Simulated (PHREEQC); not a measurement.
Part of a PHREEQC output (ion-association model, phreeqc.dat) (species under 1e-09 mol/kgw left out):

```
Initial solution 1.

-----------------------------Solution composition------------------------------

	Elements           Molality       Moles

	Ba                2.015e-05   2.015e-05
	Br                1.939e-04   1.939e-04
	Ca                2.505e-03   2.505e-03
	Cl                2.759e-02   2.759e-02
	Cu(2)             2.628e-04   2.628e-04
	Fe(3)             1.137e-03   1.137e-03
	K                 5.327e-03   5.327e-03
	Mg                8.443e-03   8.443e-03
	Na                5.471e-02   5.471e-02
	S(6)              3.425e-02   3.425e-02
	Zn                5.557e-04   5.557e-04

----------------------------Description of solution----------------------------

                                       pH  =   2.270
                                       pe  =  12.500
    Specific Conductance (µS/cm,  25°C)  = 9248
                        Density (g/cm³)  =   1.00225
                               Volume (L)  =   1.00393
                        Activity of water  =   0.998
                 Ionic strength (mol/kgw)  =   1.067e-01
                       Mass of water (kg)  =   1.000e+00
                 Total alkalinity (eq/kg)  =  -1.397e-02
                       Temperature (°C)  =  25.00
                  Electrical balance (eq)  =   2.431e-03
 Percent error, 100*(Cat-|An|)/(Cat+|An|)  =   1.55
                               Iterations  =   8
                                  Total H  = 1.110242e+02
                                  Total O  = 5.564325e+01

----------------------------Distribution of species----------------------------

                                               Log       Log       Log    mole V
   Species          Molality    Activity  Molality  Activity     Gamma  cm³/mol

   H+              6.528e-03   5.370e-03    -2.185    -2.270    -0.085      0.00
   H2O             5.551e+01   9.977e-01     1.744    -0.001     0.000     18.07
Ba            2.015e-05
   BaSO4           1.148e-05   1.177e-05    -4.940    -4.929     0.011     (0)
   Ba+2            8.665e-06   3.075e-06    -5.062    -5.512    -0.450    -11.97
Br            1.939e-04
   Br-             1.939e-04   1.451e-04    -3.712    -3.838    -0.126     24.83
   ZnBr+           5.633e-09   4.380e-09    -8.249    -8.359    -0.109     (0)
Ca            2.505e-03
   Ca+2            1.636e-03   6.274e-04    -2.786    -3.202    -0.416    -17.41
   CaSO4           8.312e-04   8.519e-04    -3.080    -3.070     0.011      7.50
   CaHSO4+         3.867e-05   3.007e-05    -4.413    -4.522    -0.109     (0)
Cl            2.759e-02
   Cl-             2.756e-02   2.100e-02    -1.560    -1.678    -0.118     18.35
   FeCl+2          1.401e-05   5.159e-06    -4.854    -5.287    -0.434     (0)
   ZnCl+           8.485e-06   6.487e-06    -5.071    -5.188    -0.117    -14.09
   CuCl+           4.694e-06   3.589e-06    -5.329    -5.445    -0.117      0.96
   FeCl2+          6.211e-07   4.838e-07    -6.207    -6.315    -0.108     (0)
   ZnCl2           1.392e-07   1.426e-07    -6.856    -6.846     0.011    102.03
   CuCl2           3.948e-08   4.046e-08    -7.404    -7.393     0.011     31.02
   ZnCl3-          4.395e-09   3.360e-09    -8.357    -8.474    -0.117     16.44
Cu(2)         2.628e-04
   Cu+2            1.615e-04   6.350e-05    -3.792    -4.197    -0.405    -25.94
   CuSO4           9.660e-05   9.900e-05    -4.015    -4.004     0.011     13.09
   CuCl+           4.694e-06   3.589e-06    -5.329    -5.445    -0.117      0.96
   CuCl2           3.948e-08   4.046e-08    -7.404    -7.393     0.011     31.02
Fe(3)         1.137e-03
   FeSO4+          8.744e-04   6.812e-04    -3.058    -3.167    -0.108     (0)
   Fe(SO4)2-       1.464e-04   1.138e-04    -3.835    -3.944    -0.109     (0)
   Fe+3            4.712e-05   8.136e-06    -4.327    -5.090    -0.763     (0)
   FeHSO4+2        2.680e-05   9.796e-06    -4.572    -5.009    -0.437     (0)
   FeOH+2          2.649e-05   9.759e-06    -4.577    -5.011    -0.434     (0)
   FeCl+2          1.401e-05   5.159e-06    -4.854    -5.287    -0.434     (0)
   Fe(OH)2+        7.655e-07   6.004e-07    -6.116    -6.222    -0.105     (0)
   FeCl2+          6.211e-07   4.838e-07    -6.207    -6.315    -0.108     (0)
   Fe2(OH)2+4      1.435e-07   2.564e-09    -6.843    -8.591    -1.748     (0)
K             5.327e-03
   K+              5.064e-03   3.845e-03    -2.296    -2.415    -0.120      9.25
   KSO4-           2.630e-04   2.063e-04    -3.580    -3.685    -0.105     34.38
Mg            8.443e-03
   Mg+2            4.969e-03   1.989e-03    -2.304    -2.701    -0.398    -21.12
   MgSO4           3.473e-03   3.560e-03    -2.459    -2.449     0.011      5.84
Na            5.471e-02
   Na+             5.270e-02   4.118e-02    -1.278    -1.385    -0.107     -1.08
   NaSO4-          2.009e-03   1.576e-03    -2.697    -2.802    -0.105     16.41
S(6)          3.425e-02
   SO4-2           2.093e-02   7.636e-03    -1.679    -2.117    -0.438     15.63
   HSO4-           5.127e-03   3.987e-03    -2.290    -2.399    -0.109     40.55
   MgSO4           3.473e-03   3.560e-03    -2.459    -2.449     0.011      5.84
   NaSO4-          2.009e-03   1.576e-03    -2.697    -2.802    -0.105     16.41
   FeSO4+          8.744e-04   6.812e-04    -3.058    -3.167    -0.108     (0)
   CaSO4           8.312e-04   8.519e-04    -3.080    -3.070     0.011      7.50
   KSO4-           2.630e-04   2.063e-04    -3.580    -3.685    -0.105     34.38
   ZnSO4           2.005e-04   2.055e-04    -3.698    -3.687     0.011     21.71
   Fe(SO4)2-       1.464e-04   1.138e-04    -3.835    -3.944    -0.109     (0)
   CuSO4           9.660e-05   9.900e-05    -4.015    -4.004     0.011     13.09
   CaHSO4+         3.867e-05   3.007e-05    -4.413    -4.522    -0.109     (0)
   Zn(SO4)2-2      3.489e-05   1.275e-05    -4.457    -4.894    -0.437    -11.23
   FeHSO4+2        2.680e-05   9.796e-06    -4.572    -5.009    -0.437     (0)
   BaSO4           1.148e-05   1.177e-05    -4.940    -4.929     0.011     (0)
Zn            5.557e-04
   Zn+2            3.116e-04   1.148e-04    -3.506    -3.940    -0.434    -24.66
   ZnSO4           2.005e-04   2.055e-04    -3.698    -3.687     0.011     21.71
   Zn(SO4)2-2      3.489e-05   1.275e-05    -4.457    -4.894    -0.437    -11.23
   ZnCl+           8.485e-06   6.487e-06    -5.071    -5.188    -0.117    -14.09
   ZnCl2           1.392e-07   1.426e-07    -6.856    -6.846     0.011    102.03
   ZnBr+           5.633e-09   4.380e-09    -8.249    -8.359    -0.109     (0)
   ZnCl3-          4.395e-09   3.360e-09    -8.357    -8.474    -0.117     16.44

------------------------------Saturation indices-------------------------------

  Phase               SI** log IAP   log K(298 K,   1 atm)

  Barite            2.21     -7.63   -9.84  BaSO4
  Fe(OH)3(a)       -3.17      1.72    4.89  Fe(OH)3
  Goethite          2.72      1.72   -1.00  FeOOH
  Gypsum           -0.74     -5.32   -4.58  CaSO4:2H2O
  H2(g)           -29.59    -32.69   -3.10  H2
  H2O(g)           -1.50     -0.00    1.50  H2O
  Halite           -4.63     -3.06    1.57  NaCl
  Hematite          7.45      3.44   -4.01  Fe2O3
  Jarosite-K        0.91     -8.30   -9.21  KFe3(SO4)2(OH)6
  O2(g)           -24.11    -27.00   -2.89  O2
  Sylvite          -4.99     -4.09    0.90  KCl
  Zn(OH)2(e)      -10.90      0.60   11.50  Zn(OH)2

**For a gas, SI = log10(fugacity). Fugacity = pressure * phi / 1 atm.
  For ideal gases, phi = 1.
```

**Question.** What share of the Na does its main species hold, and what mean charge does dissolved Na carry?

**Answer.** Na+ holds 96 % of the Na; over all its species the charge per Na is 0.93.

Precipitation was switched off in this run. Saturation is exceeded, for instance for Barite, Jarosite-K; the values hold only as long as no solid forms. Rows of some solids may be left out of the saturation table.
